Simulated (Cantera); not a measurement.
Standard-state values (1 bar) from the NASA 1993 polynomials, evaluated with Cantera. Values are per mole of reaction as written; species without (g) are pure solids or liquids, kept so even where they would boil at 1 bar. NbO: taken at fixed stoichiometry.

H₂(g) + 2 NbO₂ ⇌ 2 OH(g) + 2 NbO, with ΔH° = 829.3 kJ and ΔS° = 219.9 J/K at 300 K.

Task: How far is the shortcut ΔG° ≈ ΔH°(300 K) − T·ΔS°(300 K) from the full temperature-dependent value at 748, 773, 798, 823, 848 K?

Result: 
```json
[
 {"T (K)": "748", "shortcut (kJ)": "664.8", "full (kJ)": "667.3", "difference (kJ)": "-2.5", "difference in log10 K": "0.18"},
 {"T (K)": "773", "shortcut (kJ)": "659.3", "full (kJ)": "662.2", "difference (kJ)": "-2.8", "difference in log10 K": "0.19"},
 {"T (K)": "798", "shortcut (kJ)": "653.8", "full (kJ)": "657.0", "difference (kJ)": "-3.2", "difference in log10 K": "0.21"},
 {"T (K)": "823", "shortcut (kJ)": "648.3", "full (kJ)": "651.9", "difference (kJ)": "-3.6", "difference in log10 K": "0.23"},
 {"T (K)": "848", "shortcut (kJ)": "642.8", "full (kJ)": "646.8", "difference (kJ)": "-4.0", "difference in log10 K": "0.24"}
]
```
The shortcut ignores the heat-capacity change of the reaction.
